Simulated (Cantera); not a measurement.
Source: NASA polynomial tables (part measured, part estimated), evaluated in Cantera. Values are per mole of reaction as written; species without (g) are pure solids or liquids, kept so even where they would boil at 1 bar.

Task: Between 375 and 525 K, where is each reaction favourable under standard conditions?
- H2O2(g) + Mg → Mg(OH)2

Result: 
- H2O2(g) + Mg → Mg(OH)2: ΔG° is -712 kJ at 375 K and -682 kJ at 525 K; it stays negative (K > 1). ΔH° is -784 kJ and ΔS° -194 J/K at 525 K.
